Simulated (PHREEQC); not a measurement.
Predominance of Fe at 40 °C: total Fe 7e-05 mol/kgw, in an inert sodium salt; pH is set by adding NaOH or an inert acid, and the ionic strength runs from 0.10 to 0.56 mol/kgw over the map. No CO2 enters from the air. The second axis is pe, inside the stability field of water, with full redox equilibrium. Only these solids could form: Hematite, Magnetite.  Each point names the form that holds most of the Fe.

Equilibrium calculation in PHREEQC: ion-association model, wateq4f.dat.

Problem. Which form predominates at each of these points? (1) pH 6, pe 9.5 (Eh 0.59 V); (2) pH 13, pe -11.5 (Eh -0.71 V); (3) pH 10, pe -8.5 (Eh -0.53 V); (4) pH 2, pe 3.5 (Eh 0.22 V); (5) pH 12, pe 0.5 (Eh 0.03 V); (6) pH 1, pe 6.5 (Eh 0.40 V).

Solution. (1) Hematite (solid); (2) Magnetite (solid); (3) Magnetite (solid); (4) Fe+2; (5) Hematite (solid); (6) Fe+2.

Phases and species missing from the database can't appear, and slow reactions may keep a real system off this map. Constants without temperature data keep their 25 °C values here. Solid Fe(OH)2 and iron metal are not in the database.
